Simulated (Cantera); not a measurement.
A closed system holds: 1 mol CCl4, 0.24 mol HCl, 0.54 mol H2, at 2550 K and 2.20 mbar.

Cantera equilibrium calculation (NASA polynomials, part measured and part estimated; ideal gas, pure solids and liquids). Equilibrium is a limit: real reactors are often held back by kinetics, nucleation or transport.

```tsv
species	before	after
Cl	0.730	0.685
HCl	0.180	0.308
Cl2	7.85e-5	0.00419
H	0.0766	0.00231
H2	0.0133	0.000730
C3	0.000484	7.99e-6
C2	4.50e-5	7.43e-7
C	0.000148	2.45e-6
C2Cl2	7.93e-7	4.23e-5
C2H	8.11e-5	2.45e-6
C2H2 (acetylene)	0.000176	9.71e-6
C(graphite), mol	0.989	0.999
```
Gas species are given as mole fractions.

Question: What was changed between the two runs?
A) pressure from 2.20 mbar to 0.133 bar
B) temperature from 2550 K to 2150 K
C) H2 from 0.54 to 9.3 mol
D) temperature from 2550 K to 1550 K

Answer: A, pressure from 2.20 mbar to 0.133 bar
